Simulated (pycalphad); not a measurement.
CALPHAD calculation (pycalphad, COST 507 light-alloy database (1999)), 1 atm. The database dates from 1999; later assessments differ in places, in temperatures and in the compounds included. Amounts are mole fractions of atoms.

Q: Give the equilibrium state of Mg-0.2354Si-4.794Cu (wt.%) at 525 K.

A: hcp, fraction 0.937, with <0.01 Si, <0.01 Cu wt.%; CUMG2, fraction 0.057, with no Si, 56.7 Cu wt.%; MG2SI, fraction 0.006, with 36.6 Si, no Cu wt.%.

Q: Give the equilibrium state of Mg-0.2354Si-4.794Cu (wt.%) at 850 K.

A: hcp, fraction 0.762, with <0.01 Si, 0.08 Cu wt.%; liquid, fraction 0.238, with 0.90 Si, 18.2 Cu wt.%.

Database names, with the compositions (at.%) that they take in these runs: MG2SI: Mg 67 Si 33; CUMG2: Mg 67 Cu 33. An entry "none" or "no" means that the model of the phase leaves that element out.
